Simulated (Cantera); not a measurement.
Standard-state values (1 bar) from the NASA 1993 polynomials, evaluated with Cantera. Values are per mole of reaction as written; species without (g) are pure solids or liquids, kept so even where they would boil at 1 bar.

Li2O + NO(g) ⇌ 2 Li + NO2(g)

```csv
T (K),ΔH° (kJ),ΔS° (J/K),ΔG° (kJ),log10 K
525,548.3,64.4,514.4,-51.18
675,…,…,…,…
825,547.8,63.9,495.1,-31.35
975,546.7,62.6,485.6,-26.02
1125,544.7,61.2,475.9,-22.10
1275,…,…,…,…
1425,540.2,57.7,458.1,-16.79
1575,…,…,…,…
```

**Question.** Complete the blanks.

**Answer.** 
- 675, ΔH° (kJ): 548.3
- 675, ΔS° (J/K): 64.5
- 675, ΔG° (kJ): 504.7
- 675, log10 K: -39.06
- 1275, ΔH° (kJ): 542.6
- 1275, ΔS° (J/K): 59.4
- 1275, ΔG° (kJ): 466.8
- 1275, log10 K: -19.13
- 1575, ΔH° (kJ): 537.7
- 1575, ΔS° (J/K): 56.0
- 1575, ΔG° (kJ): 449.5
- 1575, log10 K: -14.91
